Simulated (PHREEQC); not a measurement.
Dissolve 0.0014 mol HF, 0.0026 mol (CH3)4NF, 2.1e-06 mol H4SiO4 and 0.027 mol H3PO4 per kg of water at 25 °C. It is in equilibrium with CO2 at log p = 0 (atm). Otherwise closed; pH follows from the charge balance.

Equilibrium calculation in PHREEQC: ion-association model, phreeqc.dat.

No solid was allowed to form.

Task: What pH does the model give?

Result: pH 2.04.

Task: In which forms is P present?

Result: H3PO4 54 %, H2PO4- 46 % of the P.

Complexes and solids missing from the database can't appear. (CH3)4N+ isn't in the database: it is added as a free cation with an ion size of 4 Å. SiF6-2 is the database's only silicon fluoride.
